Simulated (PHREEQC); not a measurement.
PHREEQC input (ion-association model, wateq4f.dat):

```
SOLUTION 1
  temp 30
  units mol/kgw
  pH 7 charge
  S(6) 0.19049
  Cu(2) 3e-05
  Mn(2) 0.00046
END
```

Output (species under 1e-10 mol/kgw left out):

```
Initial solution 1.

-----------------------------Solution composition------------------------------

	Elements           Molality       Moles

	Cu(2)             3.000e-05   3.000e-05
	Mn(2)             4.600e-04   4.600e-04
	S(6)              1.905e-01   1.905e-01

----------------------------Description of solution----------------------------

                                       pH  =   0.773      Charge balance
                                       pe  =   4.000
                        Activity of water  =   0.993
                 Ionic strength (mol/kgw)  =   2.386e-01
                       Mass of water (kg)  =   1.000e+00
                 Total alkalinity (eq/kg)  =  -3.800e-01
                       Temperature (°C)  =  30.00
                  Electrical balance (eq)  =  -6.373e-12
 Percent error, 100*(Cat-|An|)/(Cat+|An|)  =  -0.00
                               Iterations  =   9
                                  Total H  = 1.113924e+02
                                  Total O  = 5.626818e+01

----------------------------Distribution of species----------------------------

                                               Log       Log       Log    mole V
   Species          Molality    Activity  Molality  Activity     Gamma  cm³/mol

   H+              2.136e-01   1.686e-01    -0.670    -0.773    -0.103      0.00
   H2O             5.551e+01   9.931e-01     1.744    -0.003     0.000     18.09
Cu(2)         3.000e-05
   Cu+2            2.143e-05   6.600e-06    -4.669    -5.180    -0.512     (0)
   CuSO4           8.567e-06   9.051e-06    -5.067    -5.043     0.024     (0)
Mn(2)         4.600e-04
   Mn+2            3.359e-04   1.034e-04    -3.474    -3.985    -0.512     (0)
   MnSO4           1.241e-04   1.311e-04    -3.906    -3.882     0.024     (0)
S(6)          1.905e-01
   HSO4-           1.664e-01   1.190e-01    -0.779    -0.925    -0.146     (0)
   SO4-2           2.394e-02   6.493e-03    -1.621    -2.188    -0.567     (0)
   MnSO4           1.241e-04   1.311e-04    -3.906    -3.882     0.024     (0)
   CuSO4           8.567e-06   9.051e-06    -5.067    -5.043     0.024     (0)

------------------------------Saturation indices-------------------------------

  Phase               SI** log IAP   log K(303 K,   1 atm)

  Antlerite       -22.94    -14.65    8.29  Cu3(OH)4SO4
  Birnessite      -36.50      7.10   43.60  MnO2
  Brochantite     -33.63    -18.29   15.34  Cu4(OH)6SO4
  Chalcanthite     -4.76     -7.38   -2.62  CuSO4:5H2O
  Cu(OH)2         -12.10     -3.64    8.46  Cu(OH)2
  CuOCuSO4        -22.11    -11.01   11.10  CuO:CuSO4
  CuSO4           -10.16     -7.37    2.79  CuSO4
  H2(g)            -9.55    -12.72   -3.17  H2
  H2O(g)           -1.39     -0.00    1.38  H2O
  Hausmannite     -57.60      2.22   59.81  Mn3O4
  Langite         -34.60    -18.29   16.31  Cu4(OH)6SO4:H2O
  Manganite       -23.01      2.33   25.34  MnOOH
  MnSO4            -8.65     -6.17    2.48  MnSO4
  Nsutite         -35.46      7.10   42.56  MnO2
  O2(g)           -62.44    -65.36   -2.93  O2
  Pyrochroite     -17.65     -2.45   15.20  Mn(OH)2
  Pyrolusite      -33.49      7.10   40.59  MnO2
  Tenorite        -11.07     -3.64    7.44  CuO

**For a gas, SI = log10(fugacity). Fugacity = pressure * phi / 1 atm.
  For ideal gases, phi = 1.
```

Precipitation was switched off in this run. Complexes and solids missing from the database can't appear. Rows of some solids may be left out of the saturation table. The pe isn't typed and stays at its default of 4, so the indices of metals, sulfur and redox gases mean little.
